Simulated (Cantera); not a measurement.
**Premixed flame**

A freely propagating, adiabatic, planar premixed flame of 4.76 % C2H4, 20.0 % O2, 75.2 % N2, equivalence ratio 0.71, unburnt at 375 K and 0.760 atm; mixture-averaged transport, grid criteria slope 0.08 and curve 0.16, no radiation.

Model: GRI-Mech 3.0 (53 species, 325 reactions), integrated in Cantera. GRI-Mech 3.0 was tuned for natural gas; its chemistry of ethylene as a main component is partial and can be far from experiment. Burning velocities carry a grid error of a few per cent, more on coarse grids.

```csv
z (mm),T (K),u (m/s),x C2H4,x O2,x H,x CO,x HCN,x C2H6
-1.17,375,0.818,0.0476,0.200,<1e-8,1.77e-6,<1e-8,<1e-8
-0.783,376,0.819,0.0476,0.200,<1e-8,1.68e-5,<1e-8,2.11e-8
-0.587,378,0.824,0.0476,0.200,<1e-8,8.22e-5,<1e-8,1.43e-7
-0.391,398,0.870,0.0472,0.198,<1e-8,0.000766,<1e-8,2.32e-6
-0.196,668,1.48,0.0396,0.178,1.33e-5,0.0119,2.77e-8,8.64e-5
-0.0979,1061,2.37,0.0238,0.145,0.000434,0.0313,9.95e-8,0.000157
0,1428,3.22,0.00666,0.109,0.00199,0.0505,2.46e-7,3.28e-5
0.0979,1602,3.63,0.000589,0.0869,0.00376,0.0530,3.04e-7,7.66e-7
0.196,1661,3.75,2.12e-5,0.0771,0.00492,0.0451,1.67e-7,<1e-8
0.391,1726,3.87,2.87e-8,0.0692,0.00565,0.0314,2.67e-8,<1e-8
0.783,1813,4.03,<1e-8,0.0636,0.00484,0.0194,<1e-8,<1e-8
1.57,1903,4.21,<1e-8,0.0607,0.00287,0.0132,<1e-8,<1e-8
3.13,1981,4.36,<1e-8,0.0588,0.00129,0.00886,<1e-8,<1e-8
```
x: mole fraction of selected species; z is measured from the peak of heat release.

```
Item                          Value
------------------------  ---------
laminar burning velocity  81.7 cm/s
thermal thickness          0.391 mm
peak x(H)                   0.00565
peak x(CO)                   0.0541
peak x(HCN)                 3.16e-7
peak x(C2H6)               0.000165
```
